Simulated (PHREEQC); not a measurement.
Part of a PHREEQC output (ion-association model, phreeqc.dat) (species under 1e-09 mol/kgw left out):

```
Initial solution 1.

-----------------------------Solution composition------------------------------

	Elements           Molality       Moles

	C(4)              3.389e-03   3.389e-03  Equilibrium with CO2(g)
	Cl                7.800e-02   7.800e-02
	K                 1.600e-02   1.600e-02
	Na                6.200e-02   6.200e-02

----------------------------Description of solution----------------------------

                                       pH  =   4.397      Charge balance
                                       pe  =   4.000
    Specific Conductance (µS/cm,  25°C)  = 8679
                        Density (g/cm³)  =   1.00038
                               Volume (L)  =   1.00459
                        Activity of water  =   0.997
                 Ionic strength (mol/kgw)  =   7.805e-02
                       Mass of water (kg)  =   1.000e+00
                 Total alkalinity (eq/kg)  =  -3.197e-17
                       Total CO2 (mol/kg)  =   3.389e-03
                       Temperature (°C)  =  25.00
                  Electrical balance (eq)  =   6.422e-17
 Percent error, 100*(Cat-|An|)/(Cat+|An|)  =   0.00
                               Iterations  =  13
                                  Total H  = 1.110125e+02
                                  Total O  = 5.551304e+01

----------------------------Distribution of species----------------------------

                                               Log       Log       Log    mole V
   Species          Molality    Activity  Molality  Activity     Gamma  cm³/mol

   H+              4.793e-05   4.005e-05    -4.319    -4.397    -0.078      0.00
   H2O             5.551e+01   9.973e-01     1.744    -0.001     0.000     18.07
C(4)          3.389e-03
   CO2             3.340e-03   3.401e-03    -2.476    -2.468     0.008     34.43
   HCO3-           4.690e-05   3.766e-05    -4.329    -4.424    -0.095     25.09
   NaHCO3          1.031e-06   1.050e-06    -5.987    -5.979     0.008      1.80
   (CO2)2          2.085e-07   2.123e-07    -6.681    -6.673     0.008     68.87
Cl            7.800e-02
   Cl-             7.800e-02   6.117e-02    -1.108    -1.213    -0.106     18.30
K             1.600e-02
   K+              1.600e-02   1.252e-02    -1.796    -1.903    -0.107      9.21
Na            6.200e-02
   Na+             6.200e-02   4.956e-02    -1.208    -1.305    -0.097     -1.14
   NaHCO3          1.031e-06   1.050e-06    -5.987    -5.979     0.008      1.80

------------------------------Saturation indices-------------------------------

  Phase               SI** log IAP   log K(298 K,   1 atm)

  CO2(g)           -1.00     -2.47   -1.47  CO2	 Pressure   0.1 atm, phi 0.999
  H2(g)           -16.84    -19.94   -3.10  H2
  H2O(g)           -1.50     -0.00    1.50  H2O
  Halite           -4.09     -2.52    1.57  NaCl
  O2(g)           -49.60    -52.49   -2.89  O2
  Sylvite          -4.02     -3.12    0.90  KCl

**For a gas, SI = log10(fugacity). Fugacity = pressure * phi / 1 atm.
  For ideal gases, phi = 1.
```

### Question
What share of the C does its main species hold, and what mean charge does dissolved C carry?

### Answer
CO2 holds 99 % of the C; over all its species the charge per C is -0.01.

Precipitation was switched off in this run. Rows of some solids may be left out of the saturation table. The pe isn't typed and stays at its default of 4, so the indices of metals, sulfur and redox gases mean little.
